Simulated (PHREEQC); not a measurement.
PHREEQC input (ion-association model, wateq4f.dat):

```
SOLUTION 1
  temp 49
  units mol/kgw
  pH 7 charge
  S(6) 0.13242
  Mn(2) 0.13
  As(5) 0.021
  Cl 0.14
  Na 0.14
END
```

Output:

```
Initial solution 1.

-----------------------------Solution composition------------------------------

	Elements           Molality       Moles

	As(5)             2.100e-02   2.100e-02
	Cl                1.400e-01   1.400e-01
	Mn(2)             1.300e-01   1.300e-01
	Na                1.400e-01   1.400e-01
	S(6)              1.324e-01   1.324e-01

----------------------------Description of solution----------------------------

                                       pH  =   2.402      Charge balance
                                       pe  =   4.000
                        Activity of water  =   0.992
                 Ionic strength (mol/kgw)  =   4.092e-01
                       Mass of water (kg)  =   1.000e+00
                 Total alkalinity (eq/kg)  =  -2.584e-02
                       Temperature (°C)  =  49.00
                  Electrical balance (eq)  =  -4.205e-15
 Percent error, 100*(Cat-|An|)/(Cat+|An|)  =  -0.00
                               Iterations  =   9
                                  Total H  = 1.110803e+02
                                  Total O  = 5.611990e+01

----------------------------Distribution of species----------------------------

                                               Log       Log       Log    mole V
   Species          Molality    Activity  Molality  Activity     Gamma  cm³/mol

   H+              5.188e-03   3.962e-03    -2.285    -2.402    -0.117      0.00
   OH-             1.965e-11   1.252e-11   -10.707   -10.902    -0.196     (0)
   H2O             5.551e+01   9.915e-01     1.744    -0.004     0.000     18.23
As(5)         2.100e-02
   H2AsO4-         1.280e-02   9.216e-03    -1.893    -2.035    -0.143     (0)
   H3AsO4          8.200e-03   9.010e-03    -2.086    -2.045     0.041     (0)
   HAsO4-2         6.595e-07   1.773e-07    -6.181    -6.751    -0.571     (0)
   AsO4-3          3.327e-15   1.731e-16   -14.478   -15.762    -1.284     (0)
Cl            1.400e-01
   Cl-             1.309e-01   8.459e-02    -0.883    -1.073    -0.189     (0)
   MnCl+           8.716e-03   5.956e-03    -2.060    -2.225    -0.165     (0)
   MnCl2           2.001e-04   2.199e-04    -3.699    -3.658     0.041     (0)
   MnCl3-          7.498e-06   5.124e-06    -5.125    -5.290    -0.165     (0)
H(0)          1.622e-16
   H2              8.108e-17   8.909e-17   -16.091   -16.050     0.041     (0)
Mn(2)         1.300e-01
   Mn+2            6.876e-02   1.728e-02    -1.163    -1.762    -0.600     (0)
   MnSO4           5.231e-02   5.748e-02    -1.281    -1.240     0.041     (0)
   MnCl+           8.716e-03   5.956e-03    -2.060    -2.225    -0.165     (0)
   MnCl2           2.001e-04   2.199e-04    -3.699    -3.658     0.041     (0)
   MnCl3-          7.498e-06   5.124e-06    -5.125    -5.290    -0.165     (0)
   MnOH+           9.948e-10   6.797e-10    -9.002    -9.168    -0.165     (0)
   Mn(OH)3-        6.283e-30   4.293e-30   -29.202   -29.367    -0.165     (0)
Na            1.400e-01
   Na+             1.307e-01   9.172e-02    -0.884    -1.038    -0.154     (0)
   NaSO4-          9.339e-03   6.479e-03    -2.030    -2.189    -0.159     (0)
O(0)          0.000e+00
   O2              0.000e+00   0.000e+00   -53.160   -53.119     0.041     (0)
S(6)          1.324e-01
   SO4-2           5.831e-02   1.224e-02    -1.234    -1.912    -0.678     (0)
   MnSO4           5.231e-02   5.748e-02    -1.281    -1.240     0.041     (0)
   HSO4-           1.245e-02   8.335e-03    -1.905    -2.079    -0.174     (0)
   NaSO4-          9.339e-03   6.479e-03    -2.030    -2.189    -0.159     (0)

------------------------------Saturation indices-------------------------------

  Phase               SI** log IAP   log K(322 K,   1 atm)

  As2O5(cr)       -11.89     -4.08    7.82  As2O5
  Birnessite      -27.76     15.84   43.60  MnO2
  H2(g)           -12.80    -16.05   -3.25  H2
  H2O(g)           -0.94     -0.00    0.94  H2O
  Halite           -3.74     -2.11    1.63  NaCl
  Hausmannite     -33.62     21.91   55.53  Mn3O4
  Manganite       -15.90      9.44   25.34  MnOOH
  Mirabilite       -3.95     -4.02   -0.08  Na2SO4:10H2O
  Mn3(AsO4)2:8H2O  -8.13    -36.84  -28.71  Mn3(AsO4)2:8H2O
  MnCl2:4H2O       -7.58     -3.92    3.66  MnCl2:4H2O
  MnSO4            -5.50     -3.67    1.82  MnSO4
  Nsutite         -26.73     15.84   42.56  MnO2
  O2(g)           -50.09    -53.12   -3.03  O2
  Pyrochroite     -12.17      3.03   15.20  Mn(OH)2
  Pyrolusite      -21.99     15.84   37.82  MnO2
  Thenardite       -3.78     -3.99   -0.21  Na2SO4

**For a gas, SI = log10(fugacity). Fugacity = pressure * phi / 1 atm.
  For ideal gases, phi = 1.
```

Precipitation was switched off in this run. Species that the database lacks are ignored. Away from 25 °C the constants follow the database's enthalpies or fits; those with neither stay at their 25 °C values. The database has no arsenate complexes of Mn. Rows of some solids may be left out of the saturation table. The pe isn't typed and stays at its default of 4, so the indices of metals, sulfur and redox gases mean little. Solids whose constants lack an enthalpy keep their 25 °C log K in the table.
